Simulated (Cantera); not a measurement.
Source: NASA polynomial tables (part measured, part estimated), evaluated in Cantera. Values are per mole of reaction as written; species without (g) are pure solids or liquids, kept so even where they would boil at 1 bar. NbO: taken at fixed stoichiometry.

Between 300 and 1998 K, where is each reaction favourable under standard conditions?
- 2 Nb2O5 + 6 H(g) = 4 NbO + 3 H2O2(g)


- 2 Nb2O5 + 6 H(g) = 4 NbO + 3 H2O2(g): ΔG° is 426 kJ at 300 K and 771 kJ at 1998 K; it stays positive (K < 1). ΔH° is 48 kJ and ΔS° -362 J/K at 1998 K.
